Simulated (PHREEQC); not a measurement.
A made-up water analysis in mg/L, 25 °C, pH 6.45, pe -0.2:

```json
[
 {"constituent": "Na", "mg/L": "12600"},
 {"constituent": "K", "mg/L": "263"},
 {"constituent": "Ca", "mg/L": "1080"},
 {"constituent": "Mg", "mg/L": "504"},
 {"constituent": "Cl", "mg/L": "21300"},
 {"constituent": "S(6) as SO4", "mg/L": "3090"},
 {"constituent": "Alkalinity as HCO3", "mg/L": "7.23e-08"},
 {"constituent": "Si as SiO2", "mg/L": "46.4"}
]
```

Valence states are taken as typed.

Equilibrium calculation in PHREEQC: ion-association model with the Debye-Hückel limiting law, phreeqc.dat.

### Question
Give the saturation index SI = log(IAP/K) of Halite (NaCl), Chalcedony (SiO2), Gypsum (CaSO4:2H2O), before anything precipitates. Which could form?

### Answer
Halite -2.91; Chalcedony +0.48; Gypsum -2.05. Supersaturated: Chalcedony. (pH 6.45.)

Caution: at this ionic strength the ion-association model is outside its range; a Pitzer model would be the better tool where its parameters exist.
